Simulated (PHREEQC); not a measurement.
Part of a PHREEQC output (ion-association model, wateq4f.dat) (species under 1e-09 mol/kgw left out):

```
Initial solution 1.

-----------------------------Solution composition------------------------------

	Elements           Molality       Moles

	C(4)              3.314e-03   3.314e-03  Equilibrium with CO2(g)
	Cl                1.045e-01   1.045e-01
	Cu(2)             4.700e-03   4.700e-03
	K                 4.500e-03   4.500e-03
	N(5)              9.400e-03   9.400e-03

----------------------------Description of solution----------------------------

                                       pH  =   1.087      Charge balance
                                       pe  =   4.000
                        Activity of water  =   0.996
                 Ionic strength (mol/kgw)  =   1.177e-01
                       Mass of water (kg)  =   1.000e+00
                 Total alkalinity (eq/kg)  =  -1.000e-01
                       Total CO2 (mol/kg)  =   3.314e-03
                       Temperature (°C)  =  25.00
                  Electrical balance (eq)  =   6.377e-17
 Percent error, 100*(Cat-|An|)/(Cat+|An|)  =   0.00
                               Iterations  =  12
                                  Total H  = 1.111124e+02
                                  Total O  = 5.554104e+01

----------------------------Distribution of species----------------------------

                                               Log       Log       Log    mole V
   Species          Molality    Activity  Molality  Activity     Gamma  cm³/mol

   H+              1.000e-01   8.187e-02    -1.000    -1.087    -0.087      0.00
   H2O             5.551e+01   9.962e-01     1.744    -0.002     0.000     18.07
C(4)          3.314e-03
   CO2             3.314e-03   3.405e-03    -2.480    -2.468     0.012     (0)
   HCO3-           2.367e-08   1.842e-08    -7.626    -7.735    -0.109     (0)
   CuHCO3+         1.937e-08   1.496e-08    -7.713    -7.825    -0.112     (0)
Cl            1.045e-01
   Cl-             1.040e-01   7.824e-02    -0.983    -1.107    -0.124     (0)
   CuCl+           4.502e-04   3.411e-04    -3.347    -3.467    -0.121     (0)
   CuCl2           1.395e-05   1.433e-05    -4.855    -4.844     0.012     (0)
   CuCl3-          5.252e-09   3.978e-09    -8.280    -8.400    -0.121     (0)
Cu(2)         4.700e-03
   Cu+2            4.236e-03   1.620e-03    -2.373    -2.791    -0.418     (0)
   CuCl+           4.502e-04   3.411e-04    -3.347    -3.467    -0.121     (0)
   CuCl2           1.395e-05   1.433e-05    -4.855    -4.844     0.012     (0)
   CuHCO3+         1.937e-08   1.496e-08    -7.713    -7.825    -0.112     (0)
   CuCl3-          5.252e-09   3.978e-09    -8.280    -8.400    -0.121     (0)
K             4.500e-03
   K+              4.500e-03   3.385e-03    -2.347    -2.470    -0.124     (0)
N(5)          9.400e-03
   NO3-            9.400e-03   6.956e-03    -2.027    -2.158    -0.131     (0)

------------------------------Saturation indices-------------------------------

  Phase               SI** log IAP   log K(298 K,   1 atm)

  Atacamite       -10.77     -3.43    7.34  Cu2(OH)3Cl
  Azurite         -23.25    -19.50    3.75  Cu3(OH)2(CO3)2
  CO2(g)           -1.00     -2.47   -1.47  CO2
  Cu(OH)2          -9.26     -0.62    8.64  Cu(OH)2
  Cu2(OH)3NO3     -13.72     -4.48    9.24  Cu2(OH)3NO3
  CuCO3           -10.14    -19.77   -9.63  CuCO3
  H2(g)           -10.17    -13.32   -3.15  H2
  H2O(g)           -1.51     -0.00    1.51  H2O
  Malachite       -15.21    -10.06    5.15  Cu2(OH)2CO3
  Melanothallite   -8.73     -5.00    3.73  CuCl2
  O2(g)           -62.84    -65.74   -2.89  O2
  Tenorite         -8.24     -0.62    7.62  CuO

**For a gas, SI = log10(fugacity). Fugacity = pressure * phi / 1 atm.
  For ideal gases, phi = 1.
```

Q: What share of the Cu does its main species hold, and what mean charge does dissolved Cu carry?

A: Cu+2 holds 90 % of the Cu; over all its species the charge per Cu is 1.90.

No solid was allowed to form. Rows of some solids may be left out of the saturation table. The pe isn't typed and stays at its default of 4, so the indices of metals, sulfur and redox gases mean little.
